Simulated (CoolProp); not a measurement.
Values from CoolProp's reference Helmholtz-energy equation of state, Akasaka 2012.

### Question
Give the vapour pressure (kPa), liquid density (kg/m³), vapour density (kg/m³), enthalpy of vaporisation (kJ/kg) of saturated CF3OCH3 (HFE-143m) at 14.25, 37.35 °C.

### Answer
```tsv
T (°C)	p (kPa)	liquid density (kg/m³)	vapour density (kg/m³)	enthalpy of vaporisation (kJ/kg)
14.25	414	1130	19.8	187
37.35	812	1050	39.1	166
```
